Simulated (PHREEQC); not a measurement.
NaOH is added in steps, without added water, to 1 kg of water holding 1.1 mol LiBr, 2.8 mol KCl and 0.00094 mol H4SiO4, at 25 °C. The system is closed to CO2. Only these solids could form: Halite, SiO2(a), Sylvite.

Base run: PHREEQC, Pitzer model, pitzer.dat. Each further column changes one thing. The table gives pH.

```tsv
NaOH added (mol)	base	diluted 100-fold with water	LiBr left out	no solid may form
0	5.89	6.96	6.15	5.89
0.0002125	8.55	10.23	8.81	8.55
0.0003188	8.79	[?]	9.05	8.79
0.0005313	9.16	[?]	9.42	9.16
0.0006375	9.33	[?]	9.58	9.33
0.00085	9.67	10.84	9.91	9.67
0.001063	9.98	[?]	10.22	9.98
0.001169	10.11	[?]	10.34	10.11
0.001381	10.32	[?]	10.54	10.32
0.001488	10.40	[?]	10.62	10.40
0.0017	10.53	11.14	10.74	10.53
```

**Question.** Fill in the missing entries.

**Answer.** 
- 0.0003188, diluted 100-fold with water: 10.41
- 0.0005313, diluted 100-fold with water: 10.63
- 0.0006375, diluted 100-fold with water: 10.71
- 0.001063, diluted 100-fold with water: 10.94
- 0.001169, diluted 100-fold with water: 10.98
- 0.001381, diluted 100-fold with water: 11.05
- 0.001488, diluted 100-fold with water: 11.08

In brines, pH and single-ion activities rest on the MacInnes convention.
